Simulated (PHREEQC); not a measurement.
Part of a PHREEQC output (ion-association model, wateq4f.dat) (species under 1e-09 mol/kgw left out):

```
Initial solution 1.

-----------------------------Solution composition------------------------------

	Elements           Molality       Moles

	Al                4.200e-02   4.200e-02
	Ca                5.400e-02   5.400e-02
	Cl                1.080e-01   1.080e-01
	S(6)              6.300e-02   6.300e-02

----------------------------Description of solution----------------------------

                                       pH  =   3.877      Charge balance
                                       pe  =   4.000
                        Activity of water  =   0.996
                 Ionic strength (mol/kgw)  =   2.399e-01
                       Mass of water (kg)  =   1.000e+00
                 Total alkalinity (eq/kg)  =  -1.875e-12
                       Temperature (°C)  =  20.00
                  Electrical balance (eq)  =  -8.464e-12
 Percent error, 100*(Cat-|An|)/(Cat+|An|)  =  -0.00
                               Iterations  =  12
                                  Total H  = 1.110129e+02
                                  Total O  = 5.575847e+01

----------------------------Distribution of species----------------------------

                                               Log       Log       Log    mole V
   Species          Molality    Activity  Molality  Activity     Gamma  cm³/mol

   H+              1.676e-04   1.327e-04    -3.776    -3.877    -0.101      0.00
   H2O             5.551e+01   9.962e-01     1.744    -0.002     0.000     18.05
Al            4.200e-02
   AlSO4+          2.668e-02   1.916e-02    -1.574    -1.718    -0.144     (0)
   Al+3            1.116e-02   1.367e-03    -1.952    -2.864    -0.912     (0)
   Al(SO4)2-       3.903e-03   2.802e-03    -2.409    -2.552    -0.144     (0)
   AlOH+2          2.490e-04   7.336e-05    -3.604    -4.135    -0.531     (0)
   Al(OH)2+        3.737e-06   2.753e-06    -5.427    -5.560    -0.133     (0)
   AlHSO4+2        7.158e-07   2.164e-07    -6.145    -6.665    -0.520     (0)
   Al(OH)3         1.969e-09   2.081e-09    -8.706    -8.682     0.024     (0)
Ca            5.400e-02
   Ca+2            4.273e-02   1.320e-02    -1.369    -1.879    -0.510     (0)
   CaSO4           1.126e-02   1.189e-02    -1.949    -1.925     0.024     (0)
   CaHSO4+         1.175e-05   8.715e-06    -4.930    -5.060    -0.130     (0)
Cl            1.080e-01
   Cl-             1.080e-01   7.558e-02    -0.967    -1.122    -0.155     (0)
S(6)          6.300e-02
   AlSO4+          2.668e-02   1.916e-02    -1.574    -1.718    -0.144     (0)
   SO4-2           1.717e-02   4.736e-03    -1.765    -2.325    -0.559     (0)
   CaSO4           1.126e-02   1.189e-02    -1.949    -1.925     0.024     (0)
   Al(SO4)2-       3.903e-03   2.802e-03    -2.409    -2.552    -0.144     (0)
   HSO4-           7.647e-05   5.491e-05    -4.117    -4.260    -0.144     (0)
   CaHSO4+         1.175e-05   8.715e-06    -4.930    -5.060    -0.130     (0)
   AlHSO4+2        7.158e-07   2.164e-07    -6.145    -6.665    -0.520     (0)

------------------------------Saturation indices-------------------------------

  Phase               SI** log IAP   log K(293 K,   1 atm)

  Al(OH)3(a)       -2.37      8.76   11.13  Al(OH)3
  Basaluminite      2.27     24.97   22.70  Al4(OH)10SO4
  Boehmite         -0.17      8.76    8.94  AlOOH
  Diaspore          1.58      8.76    7.19  AlOOH
  Gibbsite          0.37      8.76    8.40  Al(OH)3
  Gypsum            0.37     -4.21   -4.58  CaSO4:2H2O
  H2(g)           -15.75    -18.88   -3.13  H2
  H2O(g)           -1.64     -0.00    1.64  H2O
  Jurbanite         1.92     -1.31   -3.23  AlOHSO4
  O2(g)           -53.41    -56.26   -2.85  O2
  Portlandite     -17.32      5.87   23.19  Ca(OH)2

**For a gas, SI = log10(fugacity). Fugacity = pressure * phi / 1 atm.
  For ideal gases, phi = 1.
```

Q: What share of the Al does its main species hold, and what mean charge does dissolved Al carry?

A: AlSO4+ holds 64 % of the Al; over all its species the charge per Al is 1.35.

This is a speciation only: nothing precipitates in the calculation. The solution is supersaturated, for example in Basaluminite, Gypsum, so a real one may precipitate; this is no full list. Species that the database lacks are ignored. Rows of some solids may be left out of the saturation table. The pe isn't typed and stays at its default of 4, so the indices of metals, sulfur and redox gases mean little.
